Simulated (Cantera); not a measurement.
A closed system holds: 1 mol SiC, 0.013 mol N₂O, a varied amount of H₂, held at 2.80 bar.

Cantera equilibrium calculation (NASA polynomials, part measured and part estimated; ideal gas, pure solids and liquids). Candidate condensed phases: C, C₆H₆, C₇H₈, C₈H₁₈, H₂O, Si, SiC, SiO₂, Si₂N₂O, Si₃N₄; 151 gas species. Mutual solubility and eutectic melting of coexisting phases are not modelled. Rates play no part.

Stable condensed phases, one row left out:

```
T in K \ n(H₂) in mol
          16  25  40  64 100 160 260 420
   2050    A   A   A   A   A   A   A   A
   1975    A   A   A   A   A   A   A   A
   1900    A   A   A   A   A   A   A   A
   1750    B   A   A   A   A   A   A   A
   1675    B   B   B   B   B   A   A   C
   1600    B   B   B   B   B   B   B   B
   1525    B   B   B   B   B   B   B   B
   1450    B   B   B   B   B   B   B   B
   1375    B   B   B   B   B   B   B   B
   1300    B   B   B   B   B   B   B   D
   1225    B   B   B   B   B   B   B   D
   1150    B   B   B   B   B   B   B   D
```

A: SiC; B: SiC + Si₂N₂O; C: Si + SiC; D: Si + SiC + Si₂N₂O.

**Question.** Give the row for 1825 K.

**Answer.** 16: SiC; 25: SiC; 40: SiC; 64: SiC; 100: SiC; 160: SiC; 260: SiC; 420: SiC.
